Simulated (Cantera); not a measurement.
Standard-state values (1 bar) from the NASA 1993 polynomials, evaluated with Cantera. Values are per mole of reaction as written; species without (g) are pure solids or liquids, kept so even where they would boil at 1 bar. VO: taken at fixed stoichiometry.

**Question.** Between 300 and 2448 K, where is each reaction favourable under standard conditions?
- VO2(g) + H2(g) → H2O(g) + VO

**Answer.** 
- VO2(g) + H2(g) → H2O(g) + VO: ΔG° is -391 kJ at 300 K and -77 kJ at 2448 K; it stays negative (K > 1). ΔH° is -342 kJ and ΔS° -108 J/K at 2448 K.
